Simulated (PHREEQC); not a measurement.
A solution holds 53 mmol/kgw NiCl2 and 1.5 mmol/kgw FeSO4, at 20 °C. Closed to the air; pH follows from the charge balance.

Model: ion-association model, wateq4f.dat, run in PHREEQC.

Each row changes one thing in this solution. Precipitation was switched off in this run.

```json
[
 {"case": "as made", "pH": "5.88", "ionic strength (mol/kgw)": "0.152", "SO4-2 (mol/kgw)": "0.000764", "HSO4- (mol/kgw)": "3.81e-8"},
 {"case": "FeSO4 from 0.0015 to 0.00015 mol/kgw", "pH": "5.89", "ionic strength (mol/kgw)": "0.149", "SO4-2 (mol/kgw)": "7.65e-5", "HSO4- (mol/kgw)": "3.78e-9"},
 {"case": "NiCl2 replaced by FeCl2 at the same molality", "pH": "5.70", "ionic strength (mol/kgw)": "0.157", "SO4-2 (mol/kgw)": "0.000784", "HSO4- (mol/kgw)": "…"},
 {"case": "0.012 mol/kgw (CH3)4NF added", "pH": "6.36", "ionic strength (mol/kgw)": "0.159", "SO4-2 (mol/kgw)": "0.000795", "HSO4- (mol/kgw)": "1.32e-8"},
 {"case": "diluted 100-fold with water", "pH": "6.64", "ionic strength (mol/kgw)": "0.00164", "SO4-2 (mol/kgw)": "…", "HSO4- (mol/kgw)": "2.46e-10"},
 {"case": "diluted 10-fold with water", "pH": "6.24", "ionic strength (mol/kgw)": "0.0162", "SO4-2 (mol/kgw)": "0.000110", "HSO4- (mol/kgw)": "3.84e-9"},
 {"case": "FeSO4 replaced by Cs2SO4 at the same molality", "pH": "5.90", "ionic strength (mol/kgw)": "0.150", "SO4-2 (mol/kgw)": "0.000773", "HSO4- (mol/kgw)": "3.73e-8"},
 {"case": "NiCl2 replaced by SrCl2 at the same molality", "pH": "6.46", "ionic strength (mol/kgw)": "0.162", "SO4-2 (mol/kgw)": "0.000734", "HSO4- (mol/kgw)": "9.51e-9"}
]
```

Complete the blanks.


- NiCl2 replaced by FeCl2 at the same molality, HSO4- (mol/kgw): 5.96e-8
- diluted 100-fold with water, SO4-2 (mol/kgw): 1.40e-5

Some of these states are supersaturated (in Ni(OH)2, Celestite, for instance). (CH3)4N+ isn't in the database: it is added as a free cation with an ion size of 4 Å. Fluoro complexes past AlF4- and FeF3 are missing from the database.
